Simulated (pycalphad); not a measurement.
An equivalent pycalphad script:

```python
from pycalphad import Database, equilibrium, calculate, variables as v
import numpy as np
db = Database('COST507.tdb')
comps = ['AL', 'SI', 'ZR', 'VA']
phases = ['AL2ZR', 'AL2ZR3', 'AL3ZR', 'AL3ZR2', 'AL3ZR5', 'AL4ZR5', 'ALZR', 'ALZR2', 'ALZR3', 'BCC_A2', 'DIAMOND_A4', 'FCC_A1', 'HCP_A3', 'LIQUID', 'OMEGA', 'SI2ZR', 'SI2ZR3', 'SI3ZR5', 'SI4ZR5', 'SIZR', 'SIZR2', 'SIZR3']
eq = equilibrium(db, comps, phases, {v.X('SI'): 0.0042, v.X('ZR'): 0.0456, v.T: np.arange(1850, 499, -25), v.P: 101325, v.N: 1}, output=['HM', 'SM'])
```

CALPHAD calculation (pycalphad, COST 507 light-alloy database (1999)), 1 atm. The database dates from 1999; later assessments differ in places, in temperatures and in the compounds included. The system is extrapolated from its subsystems; higher-order compounds may be missing. Phase fractions are per mole of atoms. Kinetics are ignored, which matters at the lower temperatures.

Results at three of the temperatures:

```
T = 1200.00 K, P = 101325 Pa, N = 1 mol of atoms
G = -64121 J/mol, H = 28427 J/mol, S = 77.12 J/(mol K)  (SER reference)
chemical potentials (J/mol): Al -58087, Si -91386, Zr -187359
phase             fraction      x(Al)      x(Si)      x(Zr)
LIQUID              0.8314     0.9908     0.0051     0.0042
AL3ZR               0.1686     0.7500       none     0.2500
```

```
T = 1150.00 K, P = 101325 Pa, N = 1 mol of atoms
G = -60301 J/mol, H = 26725 J/mol, S = 75.68 J/(mol K)  (SER reference)
chemical potentials (J/mol): Al -54133, Si -84890, Zr -186564
phase             fraction      x(Al)      x(Si)      x(Zr)
LIQUID              0.8268     0.9921     0.0051     0.0028
AL3ZR               0.1732     0.7500       none     0.2500
```

```
T = 750.00 K, P = 101325 Pa, N = 1 mol of atoms
G = -34328 J/mol, H = 4900 J/mol, S = 52.30 J/(mol K)  (SER reference)
chemical potentials (J/mol): Al -27475, Si -38170, Zr -176773
phase             fraction      x(Al)      x(Si)      x(Zr)
FCC_A1              0.8260     0.9996   0.000301   0.000141
AL3ZR               0.1661     0.7500       none     0.2500
SIZR                0.0079       none     0.5000     0.5000
```

Changes of the phase set, refined by bisection:

```tsv
T (°C)	phases above	phases below
1319.5	liquid	AL3ZR + liquid
657.6	AL3ZR + liquid	AL3ZR + fcc + liquid
651.3	AL3ZR + fcc + liquid	AL3ZR + fcc + SIZR
```

Database names, with the compositions (at.%) that they take in these runs: AL3ZR: Al 75 Zr 25; SIZR: Si 50 Zr 50. FCC_A1 is fcc. An entry "none" or "no" means that the model of the phase leaves that element out.
